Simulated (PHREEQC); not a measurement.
PHREEQC input (ion-association model, phreeqc.dat):

```
SOLUTION 1
  temp 58
  units mol/kgw
  pH 7 charge
  F 0.165
  Na 0.015
  P 0.082
  C(4) 1 CO2(g) -2
END
```

Output (species under 1e-08 mol/kgw left out):

```
Initial solution 1.

-----------------------------Solution composition------------------------------

	Elements           Molality       Moles

	C(4)              1.685e-04   1.685e-04  Equilibrium with CO2(g)
	F                 1.650e-01   1.650e-01
	Na                1.500e-02   1.500e-02
	P                 8.200e-02   8.200e-02

----------------------------Description of solution----------------------------

                                       pH  =   1.849      Charge balance
                                       pe  =   4.000
    Specific Conductance (µS/cm,  58°C)  = 12241
                        Density (g/cm³)  =   0.99008
                               Volume (L)  =   1.02181
                        Activity of water  =   0.995
                 Ionic strength (mol/kgw)  =   3.132e-02
                       Mass of water (kg)  =   1.000e+00
                 Total alkalinity (eq/kg)  =  -2.320e-01
                       Total CO2 (mol/kg)  =   1.685e-04
                       Temperature (°C)  =  58.00
                  Electrical balance (eq)  =  -4.536e-12
 Percent error, 100*(Cat-|An|)/(Cat+|An|)  =  -0.00
                               Iterations  =  16
                                  Total H  = 1.114084e+02
                                  Total O  = 5.583455e+01

----------------------------Distribution of species----------------------------

                                               Log       Log       Log    mole V
   Species          Molality    Activity  Molality  Activity     Gamma  cm³/mol

   H+              1.635e-02   1.415e-02    -1.787    -1.849    -0.063      0.00
   H2O             5.551e+01   9.953e-01     1.744    -0.002     0.000     18.31
C(4)          1.685e-04
   CO2             1.685e-04   1.697e-04    -3.773    -3.770     0.003     36.08
F             1.650e-01
   HF              1.540e-01   1.551e-01    -0.813    -0.809     0.003     13.52
   F-              4.674e-03   3.891e-03    -2.330    -2.410    -0.080     -1.54
   HF2-            3.160e-03   2.649e-03    -2.500    -2.577    -0.077     22.80
   NaF             2.800e-05   2.821e-05    -4.553    -4.550     0.003      8.11
Na            1.500e-02
   Na+             1.497e-02   1.260e-02    -1.825    -1.900    -0.075     -0.12
   NaF             2.800e-05   2.821e-05    -4.553    -4.550     0.003      8.11
P             8.200e-02
   H3PO4           5.851e-02   5.894e-02    -1.233    -1.230     0.003     48.62
   H2PO4-          2.349e-02   1.986e-02    -1.629    -1.702    -0.073     32.48
   HPO4-2          2.039e-07   1.029e-07    -6.690    -6.987    -0.297      5.59

------------------------------Saturation indices-------------------------------

  Phase               SI** log IAP   log K(331 K,   1 atm)

  CO2(g)           -2.00     -3.77   -1.77  CO2	 Pressure   0.0 atm, phi 1.000
  H2(g)           -11.84    -14.98   -3.14  H2
  H2O(g)           -0.75     -0.00    0.75  H2O
  O2(g)           -49.78    -52.84   -3.06  O2

**For a gas, SI = log10(fugacity). Fugacity = pressure * phi / 1 atm.
  For ideal gases, phi = 1.
```

This is a speciation only: nothing precipitates in the calculation. Away from 25 °C the constants follow the database's enthalpies or fits; those with neither stay at their 25 °C values. Rows of some solids may be left out of the saturation table. The pe isn't typed and stays at its default of 4, so the indices of metals, sulfur and redox gases mean little. The printed conductance leaves out ions that have no diffusion coefficient in the database. Solids whose constants lack an enthalpy keep their 25 °C log K in the table.
